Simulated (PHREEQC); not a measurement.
Part of a PHREEQC output (ion-association model, wateq4f.dat) (species under 1e-09 mol/kgw left out):

```
Initial solution 1.

-----------------------------Solution composition------------------------------

	Elements           Molality       Moles

	Al                2.512e-03   2.512e-03
	Ca                2.823e-04   2.823e-04
	Cl                1.384e-03   1.384e-03
	Cu(2)             2.080e-06   2.080e-06
	K                 3.124e-03   3.124e-03
	Mg                5.601e-04   5.601e-04
	Na                6.489e-03   6.489e-03
	S(6)              8.171e-03   8.171e-03

----------------------------Description of solution----------------------------

                                       pH  =   3.670
                                       pe  =  11.100
                        Activity of water  =   1.000
                 Ionic strength (mol/kgw)  =   2.040e-02
                       Mass of water (kg)  =   1.000e+00
                 Total alkalinity (eq/kg)  =  -3.109e-04
                       Temperature (°C)  =  40.00
                  Electrical balance (eq)  =   1.423e-03
 Percent error, 100*(Cat-|An|)/(Cat+|An|)  =   5.37
                               Iterations  =  12
                                  Total H  = 1.110128e+02
                                  Total O  = 5.553893e+01

----------------------------Distribution of species----------------------------

                                               Log       Log       Log    mole V
   Species          Molality    Activity  Molality  Activity     Gamma  cm³/mol

   H+              2.413e-04   2.138e-04    -3.617    -3.670    -0.053      0.00
   H2O             5.551e+01   9.997e-01     1.744    -0.000     0.000     18.16
Al            2.512e-03
   AlSO4+          1.872e-03   1.624e-03    -2.728    -2.789    -0.062     (0)
   Al+3            4.160e-04   1.401e-04    -3.381    -3.854    -0.473     (0)
   Al(SO4)2-       1.927e-04   1.672e-04    -3.715    -3.777    -0.062     (0)
   AlOH+2          2.903e-05   1.676e-05    -4.537    -4.776    -0.239     (0)
   Al(OH)2+        2.332e-06   2.033e-06    -5.632    -5.692    -0.060     (0)
   AlHSO4+2        6.418e-08   3.616e-08    -7.193    -7.442    -0.249     (0)
   Al(OH)3         3.770e-09   3.787e-09    -8.424    -8.422     0.002     (0)
Ca            2.823e-04
   Ca+2            2.017e-04   1.164e-04    -3.695    -3.934    -0.239     (0)
   CaSO4           8.044e-05   8.082e-05    -4.095    -4.092     0.002     (0)
   CaHSO4+         1.445e-07   1.252e-07    -6.840    -6.902    -0.062     (0)
Cl            1.384e-03
   Cl-             1.384e-03   1.194e-03    -2.859    -2.923    -0.064     (0)
   CuCl+           6.475e-09   5.601e-09    -8.189    -8.252    -0.063     (0)
Cu(2)         2.080e-06
   Cu+2            1.482e-06   8.659e-07    -5.829    -6.063    -0.233     (0)
   CuSO4           5.916e-07   5.943e-07    -6.228    -6.226     0.002     (0)
   CuCl+           6.475e-09   5.601e-09    -8.189    -8.252    -0.063     (0)
K             3.124e-03
   K+              3.041e-03   2.625e-03    -2.517    -2.581    -0.064     (0)
   KSO4-           8.269e-05   7.208e-05    -4.083    -4.142    -0.060     (0)
Mg            5.601e-04
   Mg+2            3.501e-04   2.045e-04    -3.456    -3.689    -0.234     (0)
   MgSO4           2.099e-04   2.109e-04    -3.678    -3.676     0.002     (0)
Na            6.489e-03
   Na+             6.383e-03   5.541e-03    -2.195    -2.256    -0.061     (0)
   NaSO4-          1.062e-04   9.261e-05    -3.974    -4.033    -0.060     (0)
S(6)          8.171e-03
   SO4-2           5.330e-03   3.046e-03    -2.273    -2.516    -0.243     (0)
   AlSO4+          1.872e-03   1.624e-03    -2.728    -2.789    -0.062     (0)
   MgSO4           2.099e-04   2.109e-04    -3.678    -3.676     0.002     (0)
   Al(SO4)2-       1.927e-04   1.672e-04    -3.715    -3.777    -0.062     (0)
   NaSO4-          1.062e-04   9.261e-05    -3.974    -4.033    -0.060     (0)
   HSO4-           1.032e-04   8.948e-05    -3.987    -4.048    -0.062     (0)
   KSO4-           8.269e-05   7.208e-05    -4.083    -4.142    -0.060     (0)
   CaSO4           8.044e-05   8.082e-05    -4.095    -4.092     0.002     (0)
   CuSO4           5.916e-07   5.943e-07    -6.228    -6.226     0.002     (0)
   CaHSO4+         1.445e-07   1.252e-07    -6.840    -6.902    -0.062     (0)
   AlHSO4+2        6.418e-08   3.616e-08    -7.193    -7.442    -0.249     (0)

------------------------------Saturation indices-------------------------------

  Phase               SI** log IAP   log K(313 K,   1 atm)

  Al(OH)3(a)       -2.71      7.16    9.87  Al(OH)3
  AlumK            -6.55    -11.47   -4.92  KAl(SO4)2:12H2O
  Alunite           6.01      2.85   -3.16  KAl3(SO4)2(OH)6
  Antlerite       -14.31     -6.02    8.29  Cu3(OH)4SO4
  Atacamite       -10.72     -4.04    6.68  Cu2(OH)3Cl
  Basaluminite     -3.93     18.77   22.70  Al4(OH)10SO4
  Boehmite         -0.44      7.16    7.59  AlOOH
  Brochantite     -20.09     -4.75   15.34  Cu4(OH)6SO4
  Brucite         -12.24      3.65   15.89  Mg(OH)2
  Chalcanthite     -5.99     -8.58   -2.59  CuSO4:5H2O
  Cu(OH)2          -6.83      1.28    8.10  Cu(OH)2
  CuOCuSO4        -17.58     -7.30   10.28  CuO:CuSO4
  CuSO4           -10.95     -8.58    2.37  CuSO4
  Diaspore          1.14      7.16    6.01  AlOOH
  Epsomite         -4.17     -6.21   -2.04  MgSO4:7H2O
  Gibbsite         -0.15      7.16    7.31  Al(OH)3
  Gypsum           -1.85     -6.45   -4.60  CaSO4:2H2O
  H2(g)           -29.54    -32.75   -3.21  H2
  H2O(g)           -1.14     -0.00    1.14  H2O
  Halite           -6.79     -5.18    1.61  NaCl
  Jurbanite         0.53     -2.70   -3.23  AlOHSO4
  Langite         -20.15     -4.75   15.40  Cu4(OH)6SO4:H2O
  Melanothallite  -15.21    -11.91    3.30  CuCl2
  Mirabilite       -6.58     -7.03   -0.45  Na2SO4:10H2O
  O2(g)           -19.28    -22.27   -2.98  O2
  Portlandite     -18.31      3.41   21.71  Ca(OH)2
  Tenorite         -5.81      1.28    7.08  CuO
  Thenardite       -6.83     -7.03   -0.20  Na2SO4

**For a gas, SI = log10(fugacity). Fugacity = pressure * phi / 1 atm.
  For ideal gases, phi = 1.
```

Q: What share of the Na does its main species hold, and what mean charge does dissolved Na carry?

A: Na+ holds 98 % of the Na; over all its species the charge per Na is 0.97.

This is a speciation only: nothing precipitates in the calculation. Away from 25 °C the constants follow the database's enthalpies or fits; those with neither stay at their 25 °C values. Rows of some solids may be left out of the saturation table. Solids whose constants lack an enthalpy keep their 25 °C log K in the table.
